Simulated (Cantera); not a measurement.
Standard-state values (1 bar) from the NASA 1993 polynomials, evaluated with Cantera. Values are per mole of reaction as written; species without (g) are pure solids or liquids, kept so even where they would boil at 1 bar.

2 Na(g) + 3 H2(g) + SF6(g) ⇌ Na2S + 6 HF(g)

```json
[
 {"T (K)": "1098", "ΔH° (kJ)": "?", "ΔS° (J/K)": "?", "ΔG° (kJ)": "?", "log10 K": "?", "condensed phases": "Na2S(s)"},
 {"T (K)": "1173", "ΔH° (kJ)": "-993.6", "ΔS° (J/K)": "154.3", "ΔG° (kJ)": "-1174.6", "log10 K": "52.30", "condensed phases": "Na2S(s)"},
 {"T (K)": "1248", "ΔH° (kJ)": "?", "ΔS° (J/K)": "?", "ΔG° (kJ)": "?", "log10 K": "?", "condensed phases": "Na2S(s)"},
 {"T (K)": "1323", "ΔH° (kJ)": "?", "ΔS° (J/K)": "?", "ΔG° (kJ)": "?", "log10 K": "?", "condensed phases": "Na2S(s)"},
 {"T (K)": "1398", "ΔH° (kJ)": "?", "ΔS° (J/K)": "?", "ΔG° (kJ)": "?", "log10 K": "?", "condensed phases": "Na2S(s)"},
 {"T (K)": "1473", "ΔH° (kJ)": "-958.3", "ΔS° (J/K)": "180.0", "ΔG° (kJ)": "-1223.5", "log10 K": "43.39", "condensed phases": "Na2S(l)"}
]
```

Question: What belongs in the gaps?

Answer: 
- 1098, ΔH° (kJ): -995.5
- 1098, ΔS° (J/K): 152.6
- 1098, ΔG° (kJ): -1163.1
- 1098, log10 K: 55.33
- 1248, ΔH° (kJ): -988.6
- 1248, ΔS° (J/K): 158.4
- 1248, ΔG° (kJ): -1186.3
- 1248, log10 K: 49.65
- 1323, ΔH° (kJ): -981.7
- 1323, ΔS° (J/K): 163.8
- 1323, ΔG° (kJ): -1198.4
- 1323, log10 K: 47.31
- 1398, ΔH° (kJ): -979.4
- 1398, ΔS° (J/K): 165.4
- 1398, ΔG° (kJ): -1210.7
- 1398, log10 K: 45.24
